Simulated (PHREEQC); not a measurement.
PHREEQC input (ion-association model, phreeqc.dat):

```
SOLUTION 1
  temp 25
  units mol/kgw
  pH 7 charge
  C(4) 0.0034
  K 0.2493
  N(5) 0.23
  P 0.0125
END
```

Output (species under 1e-12 mol/kgw left out):

```
Initial solution 1.

-----------------------------Solution composition------------------------------

	Elements           Molality       Moles

	C(4)              3.400e-03   3.400e-03
	K                 2.493e-01   2.493e-01
	N(5)              2.300e-01   2.300e-01
	P                 1.250e-02   1.250e-02

----------------------------Description of solution----------------------------

                                       pH  =   6.487      Charge balance
                                       pe  =   4.000
    Specific Conductance (µS/cm,  25°C)  = 27287
                        Density (g/cm³)  =   1.01263
                               Volume (L)  =   1.01261
                        Activity of water  =   0.992
                 Ionic strength (mol/kgw)  =   2.528e-01
                       Mass of water (kg)  =   1.000e+00
                 Total alkalinity (eq/kg)  =   6.800e-03
                       Total CO2 (mol/kg)  =   3.400e-03
                       Temperature (°C)  =  25.00
                  Electrical balance (eq)  =   2.174e-10
 Percent error, 100*(Cat-|An|)/(Cat+|An|)  =   0.00
                               Iterations  =   7
                                  Total H  = 1.110351e+02
                                  Total O  = 5.625527e+01

----------------------------Distribution of species----------------------------

                                               Log       Log       Log    mole V
   Species          Molality    Activity  Molality  Activity     Gamma  cm³/mol

   H+              4.135e-07   3.261e-07    -6.383    -6.487    -0.103      0.00
   OH-             4.474e-08   3.077e-08    -7.349    -7.512    -0.163     -3.39
   H2O             5.551e+01   9.916e-01     1.744    -0.004     0.000     18.07
C(4)          3.400e-03
   HCO3-           2.250e-03   1.647e-03    -2.648    -2.783    -0.136     25.71
   CO2             1.149e-03   1.218e-03    -2.940    -2.914     0.025     34.43
   CO3-2           8.253e-07   2.368e-07    -6.083    -6.626    -0.542     -3.37
   (CO2)2          2.568e-08   2.722e-08    -7.590    -7.565     0.025     68.87
K             2.493e-01
   K+              2.488e-01   1.726e-01    -0.604    -0.763    -0.159      9.39
   KHPO4-          5.095e-04   3.729e-04    -3.293    -3.428    -0.136     38.84
N(5)          2.300e-01
   NO3-            2.300e-01   1.550e-01    -0.638    -0.810    -0.171     29.96
P             1.250e-02
   H2PO4-          7.951e-03   5.819e-03    -2.100    -2.235    -0.136     33.94
   HPO4-2          4.039e-03   1.108e-03    -2.394    -2.956    -0.562      8.49
   KHPO4-          5.095e-04   3.729e-04    -3.293    -3.428    -0.136     38.84
   H3PO4           2.636e-07   2.794e-07    -6.579    -6.554     0.025     47.41
   PO4-3           3.758e-08   1.531e-09    -7.425    -8.815    -1.390    -19.49

------------------------------Saturation indices-------------------------------

  Phase               SI** log IAP   log K(298 K,   1 atm)

  CO2(g)           -1.45     -2.91   -1.47  CO2
  H2(g)           -21.02    -24.12   -3.10  H2
  H2O(g)           -1.51     -0.00    1.50  H2O
  O2(g)           -41.25    -44.14   -2.89  O2

**For a gas, SI = log10(fugacity). Fugacity = pressure * phi / 1 atm.
  For ideal gases, phi = 1.
```

Precipitation was switched off in this run. Rows of some solids may be left out of the saturation table. The pe isn't typed and stays at its default of 4, so the indices of metals, sulfur and redox gases mean little.
